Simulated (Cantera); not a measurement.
A closed system holds: 1 mol CHF3, 1.1 mol HCl, equilibrated at 2052 °C and 0.0430 bar.

Method: chemical equilibrium by Gibbs-energy minimisation in Cantera with the NASA 1993 tables (ideal gas, pure condensed phases). Candidate condensed phases: C, C6H6, C7H8, C8H18; 118 gas species. Gases not in the tables: C2F6 and larger saturated fluorocarbons. Equilibrium is a limit: real reactors are often held back by kinetics, nucleation or transport.

Base state: HF 0.564, Cl 0.291, CF2 0.0636, F 0.0591, CF4 0.0139, HCl 0.00494, CF3 0.00170, CF 0.00108 (mole fractions); condensed: C(graphite).

Question: What changes in the equilibrium state with this change: temperature from 2052 °C to 802 °C?

Answer: 
| species | before | after |
|---|---|---|
| HF | 0.564 | 0.456 |
| HCl | 0.00494 | 0.336 |
| CF4 | 0.0139 | 0.166 |
| Cl | 0.291 | 0.00103 |
| F | 0.0591 | <1e-9 |
| CF2 | 0.0636 | 1.14e-8 |
| Cl2 | 0.000785 | 0.0371 |
| CF | 0.00108 | <1e-9 |
| CF3 | 0.00170 | 1.32e-8 |
| H | 3.44e-5 | <1e-9 |
| ClF | 0.000272 | 5.95e-8 |
| CCl2F2 | 1.80e-7 | 0.000105 |
| C(graphite), mol | 0.703 | 0.550 |
